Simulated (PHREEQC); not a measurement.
Consider water at 20 °C with 0.0084 mol H3PO4, 0.26 mol H2SO4 and 0.00065 mol H4SiO4 per kg of water. Closed to the air; pH follows from the charge balance.

Computed with PHREEQC (ion-association model, phreeqc.dat).

Problem. Give the saturation index SI = log(IAP/K) of Chalcedony (SiO2), SiO2(a) (SiO2), Quartz (SiO2), before anything precipitates. Which could form?

Solution. Chalcedony +0.46; SiO2(a) -0.39; Quartz +0.91. Supersaturated: Chalcedony, Quartz. (pH 0.64.)

A positive SI says that a solid can form, not how fast.
